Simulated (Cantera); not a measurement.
Cantera with NASA thermochemical tables; ideal gases at 1 bar, condensed phases pure. Values are per mole of reaction as written; species without (g) are pure solids or liquids, kept so even where they would boil at 1 bar.

3 Pb + 6 HI(g) + N₂(g) = 2 NH₃(g) + 3 PbI₂

```
T (K)  ΔH° (kJ)  ΔS° (J/K)  ΔG° (kJ)  log10 K
-----  --------  ---------  --------  -------
1048     -665.5     -561.8     -76.8     3.83
1098     -659.5     -556.2     -48.8     2.32
1148          …          …         …        …
1198     -647.4     -545.6       6.3    -0.27
1248          …          …         …        …
1298          …          …         …        …
1348          …          …         …        …
```

Q: Complete the blanks.

A: 
- 1148, ΔH° (kJ): -653.5
- 1148, ΔS° (J/K): -550.8
- 1148, ΔG° (kJ): -21.1
- 1148, log10 K: 0.96
- 1248, ΔH° (kJ): -641.3
- 1248, ΔS° (J/K): -540.7
- 1248, ΔG° (kJ): 33.4
- 1248, log10 K: -1.40
- 1298, ΔH° (kJ): -635.2
- 1298, ΔS° (J/K): -535.9
- 1298, ΔG° (kJ): 60.4
- 1298, log10 K: -2.43
- 1348, ΔH° (kJ): -629.0
- 1348, ΔS° (J/K): -531.2
- 1348, ΔG° (kJ): 87.0
- 1348, log10 K: -3.37
